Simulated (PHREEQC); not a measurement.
Part of a PHREEQC output (ion-association model, phreeqc.dat) (species under 1e-09 mol/kgw left out):

```
Initial solution 1.

-----------------------------Solution composition------------------------------

	Elements           Molality       Moles

	Br                2.900e-03   2.900e-03
	K                 2.900e-03   2.900e-03
	Na                2.400e-04   2.400e-04
	S(6)              1.200e-04   1.200e-04

----------------------------Description of solution----------------------------

                                       pH  =   6.998      Charge balance
                                       pe  =   4.000
    Specific Conductance (µS/cm,  25°C)  = 443
                        Density (g/cm³)  =   0.99731
                               Volume (L)  =   1.00306
                        Activity of water  =   1.000
                 Ionic strength (mol/kgw)  =   3.256e-03
                       Mass of water (kg)  =   1.000e+00
                 Total alkalinity (eq/kg)  =  -6.498e-20
                       Temperature (°C)  =  25.00
                  Electrical balance (eq)  =  -1.255e-17
 Percent error, 100*(Cat-|An|)/(Cat+|An|)  =  -0.00
                               Iterations  =   4
                                  Total H  = 1.110124e+02
                                  Total O  = 5.550670e+01

----------------------------Distribution of species----------------------------

                                               Log       Log       Log    mole V
   Species          Molality    Activity  Molality  Activity     Gamma  cm³/mol

   OH-             1.073e-07   1.008e-07    -6.969    -6.997    -0.027     -4.08
   H+              1.064e-07   1.004e-07    -6.973    -6.998    -0.025      0.00
   H2O             5.551e+01   9.999e-01     1.744    -0.000     0.000     18.07
Br            2.900e-03
   Br-             2.900e-03   2.722e-03    -2.538    -2.565    -0.028     24.58
K             2.900e-03
   K+              2.898e-03   2.722e-03    -2.538    -2.565    -0.027      9.03
   KSO4-           1.877e-06   1.766e-06    -5.727    -5.753    -0.026     34.13
Na            2.400e-04
   Na+             2.399e-04   2.255e-04    -3.620    -3.647    -0.027     -1.44
   NaSO4-          1.109e-07   1.044e-07    -6.955    -6.981    -0.026     13.95
S(6)          1.200e-04
   SO4-2           1.180e-04   9.233e-05    -3.928    -4.035    -0.107     14.61
   KSO4-           1.877e-06   1.766e-06    -5.727    -5.753    -0.026     34.13
   NaSO4-          1.109e-07   1.044e-07    -6.955    -6.981    -0.026     13.95

------------------------------Saturation indices-------------------------------

  Phase               SI** log IAP   log K(298 K,   1 atm)

  H2(g)           -22.05    -25.15   -3.10  H2
  H2O(g)           -1.50     -0.00    1.50  H2O
  O2(g)           -39.20    -42.09   -2.89  O2

**For a gas, SI = log10(fugacity). Fugacity = pressure * phi / 1 atm.
  For ideal gases, phi = 1.
```

### Question
What share of the S does its main species hold, and what mean charge does dissolved S carry?

### Answer
SO4-2 holds 98 % of the S; over all its species the charge per S is -1.98.

No solid was allowed to form. Rows of some solids may be left out of the saturation table. The pe isn't typed and stays at its default of 4, so the indices of metals, sulfur and redox gases mean little.
